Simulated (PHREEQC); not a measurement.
Make-up at 25 °C: 7 mmol/kgw NaH2PO4, 1.2 mmol/kgw NH4HCO3 and 0.023 mmol/kgw Na2SiF6. Closed to the air; pH follows from the charge balance.

Model: ion-association model, wateq4f.dat, run in PHREEQC.

Precipitation was switched off in this run.

**Question.** What pH does the model give?

**Answer.** pH 6.09.

**Question.** In which forms is C present?

**Answer.** CO2 62 %, HCO3- 38 % of the C.

Complexes and solids missing from the database can't appear. H3PO4, which wateq4f.dat lacks, is added to it with the constant of phreeqc.dat. SiF6-2 is the database's only silicon fluoride.
